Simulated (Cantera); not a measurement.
A perfectly stirred reactor is fed with 9.98 % C2H4, 15.0 % O2, 75.0 % N2, equivalence ratio 2.0, at 760 Torr; it is adiabatic with a 673 K inlet, and is followed from long to short residence time, starting on the burning branch (τ in s: 0.1, 0.049, 0.024, 0.011, 0.0055, 0.0027, 0.0013, 0.00062, 0.0003, 0.00014, 6.9e-05).

Model: GRI-Mech 3.0 (53 species, 325 reactions), integrated in Cantera. GRI-Mech 3.0 was tuned for natural gas; its chemistry of ethylene as a main component is partial and can be far from experiment.

Predict: blow-out, bracketed by the residence times tried; x(C2H4) at τ = 0.100 s; x(O2) at τ = 0.100 s; x(NO) at τ = 0.100 s; x(HCN) at τ = 0.100 s; x(H2O2) at τ = 0.100 s; x(C2H4) at τ = 2.70 ms; x(O2) at τ = 2.70 ms; x(NO) at τ = 2.70 ms; x(HCN) at τ = 2.70 ms; x(H2O2) at τ = 2.70 ms.


```json
{
  "blow_out_bracketed_by_the_residence_times_tried": "burning at 69.0 µs, the shortest tried",
  "x(C2H4) at τ = 0.100 s": "2.61e-5",
  "x(O2) at τ = 0.100 s": "0.000141",
  "x(NO) at τ = 0.100 s": "5.11e-5",
  "x(HCN) at τ = 0.100 s": "0.000170",
  "x(H2O2) at τ = 0.100 s": "1.03e-9",
  "x(C2H4) at τ = 2.70 ms": "0.000284",
  "x(O2) at τ = 2.70 ms": "0.00164",
  "x(NO) at τ = 2.70 ms": "4.47e-5",
  "x(HCN) at τ = 2.70 ms": "0.000386",
  "x(H2O2) at τ = 2.70 ms": "1.86e-8"
}
```
